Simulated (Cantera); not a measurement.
An isothermal, constant-pressure homogeneous reactor starts with 0.367 % C2H6, 0.427 % O2, 99.2 % N2, at 1523 K and 52000 Pa.

Computed with Cantera and GRI-Mech 3.0 (53 species, 325 reactions).

x: mole fraction; the columns are a selection and need not sum to one.

```tsv
t (s)	x C2H6	x O2	x NO2	x N2O	x CH2CO	x O
0.000500	0.000670	0.00362	1.65e-11	6.51e-10	5.46e-5	4.47e-6
0.00103	1.67e-5	0.00214	3.44e-11	1.91e-9	6.04e-5	7.53e-6
0.00212	?	?	1.31e-11	2.90e-9	?	?
0.00437	1.22e-6	0.000141	5.66e-12	2.90e-9	2.47e-6	2.34e-7
0.00900	6.66e-7	5.57e-5	4.26e-12	2.37e-9	1.80e-6	3.64e-8
0.0185	2.98e-7	2.57e-5	3.40e-12	1.66e-9	1.30e-6	7.77e-9
0.0382	1.22e-7	1.20e-5	2.42e-12	9.68e-10	8.07e-7	1.89e-9
0.0786	5.11e-8	5.15e-6	1.41e-12	4.58e-10	4.41e-7	4.71e-10
0.162	2.58e-8	1.78e-6	<1e-12	2.08e-10	2.48e-7	1.13e-10
0.333	1.84e-8	?	<1e-12	1.37e-10	?	2.29e-11
0.687	1.72e-8	1.73e-8	<1e-12	1.21e-10	1.56e-7	6.18e-12
1.41	1.75e-8	4.05e-11	<1e-12	1.13e-10	1.49e-7	5.17e-12
2.91	1.83e-8	1.11e-12	<1e-12	9.86e-11	1.40e-7	4.93e-12
6.00	1.92e-8	1.01e-12	<1e-12	7.96e-11	1.29e-7	4.72e-12
```

Question: Complete the blanks.

Answer: 
- 0.00212, x C2H6: 2.16e-6
- 0.00212, x O2: 0.000532
- 0.00212, x CH2CO: 6.14e-6
- 0.00212, x O: 2.14e-6
- 0.333, x O2: 3.50e-7
- 0.333, x CH2CO: 1.75e-7
